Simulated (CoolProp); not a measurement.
The fluid at 298.15 K and 0.732 MPa flows at 10 m/s in a round tube of 10 mm bore and 15 µm roughness, fully developed (64/Re and Nu = 3.66 if laminar; Colebrook and Gnielinski if turbulent). The same conditions are run with several fluids, on thermodynamics alone (safety and materials aside).

Values from CoolProp's reference Helmholtz-energy equation of state of each fluid (R143a: Lemmon and Jacobsen 2000; CHF3 (R23): Penoncello 2003; methane: Setzmann 1991; CF4 (R14): Platzer 1990; C2F6 (R116): Lemmon 2006). The equations of Platzer and Polt are older, rougher fits.

Task: Rank R143a, CHF3 (R23), methane, CF4 (R14), C2F6 (R116) by Reynolds number, highest first.

Result: C2F6 (R116) (313000), R143a (254000), CF4 (R14) (152000), CHF3 (R23) (147000), methane (42500)

```tsv
fluid	Darcy friction factor	pressure drop (Pa/m)	heat-transfer coefficient (W/(m² K))	mass flow (kg/h)
R143a	0.0226	3240	969	81.0
CHF3 (R23)	0.0232	2540	547	62.0
methane	0.0258	619	395	13.6
CF4 (R14)	0.0231	3090	612	75.5
C2F6 (R116)	0.0224	4970	1130	125
```

Transport values come from each fluid's own correlations; those of R143a, CF4 (R14), C2F6 (R116) are estimates that may be off by 10 % or more.
